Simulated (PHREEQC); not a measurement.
PHREEQC input (ion-association model, phreeqc.dat):

```
SOLUTION 1
  temp 25
  units mol/kgw
  pH 7 charge
  Cl 0.07334
  K 0.015
  Mn(2) 0.00017
  Na 0.058
END
```

Output (species under 1e-10 mol/kgw left out):

```
Initial solution 1.

-----------------------------Solution composition------------------------------

	Elements           Molality       Moles

	Cl                7.334e-02   7.334e-02
	K                 1.500e-02   1.500e-02
	Mn(2)             1.700e-04   1.700e-04
	Na                5.800e-02   5.800e-02

----------------------------Description of solution----------------------------

                                       pH  =   6.951      Charge balance
                                       pe  =   4.000
    Specific Conductance (µS/cm,  25°C)  = 8172
                        Density (g/cm³)  =   1.00015
                               Volume (L)  =   1.00438
                        Activity of water  =   0.998
                 Ionic strength (mol/kgw)  =   7.347e-02
                       Mass of water (kg)  =   1.000e+00
                 Total alkalinity (eq/kg)  =  -1.220e-18
                       Temperature (°C)  =  25.00
                  Electrical balance (eq)  =  -6.811e-15
 Percent error, 100*(Cat-|An|)/(Cat+|An|)  =  -0.00
                               Iterations  =   4
                                  Total H  = 1.110124e+02
                                  Total O  = 5.550622e+01

----------------------------Distribution of species----------------------------

                                               Log       Log       Log    mole V
   Species          Molality    Activity  Molality  Activity     Gamma  cm³/mol

   H+              1.336e-07   1.120e-07    -6.874    -6.951    -0.077      0.00
   OH-             1.149e-07   9.016e-08    -6.940    -7.045    -0.105     -3.80
   H2O             5.551e+01   9.975e-01     1.744    -0.001     0.000     18.07
Cl            7.334e-02
   Cl-             7.332e-02   5.781e-02    -1.135    -1.238    -0.103     18.30
   MnCl+           1.924e-05   1.544e-05    -4.716    -4.811    -0.096     -2.94
   MnCl2           3.831e-07   3.896e-07    -6.417    -6.409     0.007     85.89
   MnCl3-          7.732e-09   6.204e-09    -8.112    -8.207    -0.096     43.76
K             1.500e-02
   K+              1.500e-02   1.180e-02    -1.824    -1.928    -0.104      9.21
Mn(2)         1.700e-04
   Mn+2            1.503e-04   6.556e-05    -3.823    -4.183    -0.360    -18.42
   MnCl+           1.924e-05   1.544e-05    -4.716    -4.811    -0.096     -2.94
   MnCl2           3.831e-07   3.896e-07    -6.417    -6.409     0.007     85.89
   MnOH+           1.871e-08   1.501e-08    -7.728    -7.824    -0.096     (0)
   MnCl3-          7.732e-09   6.204e-09    -8.112    -8.207    -0.096     43.76
Na            5.800e-02
   Na+             5.800e-02   4.656e-02    -1.237    -1.332    -0.095     -1.15

------------------------------Saturation indices-------------------------------

  Phase               SI** log IAP   log K(298 K,   1 atm)

  H2(g)           -21.95    -25.05   -3.10  H2
  H2O(g)           -1.50     -0.00    1.50  H2O
  Halite           -4.14     -2.57    1.57  NaCl
  Hausmannite      -9.98     51.05   61.03  Mn3O4
  Manganite        -4.67     20.67   25.34  MnOOH
  O2(g)           -39.39    -42.28   -2.89  O2
  Pyrochroite      -5.48      9.72   15.20  Mn(OH)2
  Pyrolusite       -9.76     31.62   41.38  MnO2:H2O
  Sylvite          -4.07     -3.17    0.90  KCl

**For a gas, SI = log10(fugacity). Fugacity = pressure * phi / 1 atm.
  For ideal gases, phi = 1.
```

No solid was allowed to form. Species that the database lacks are ignored. Rows of some solids may be left out of the saturation table. The pe isn't typed and stays at its default of 4, so the indices of metals, sulfur and redox gases mean little.
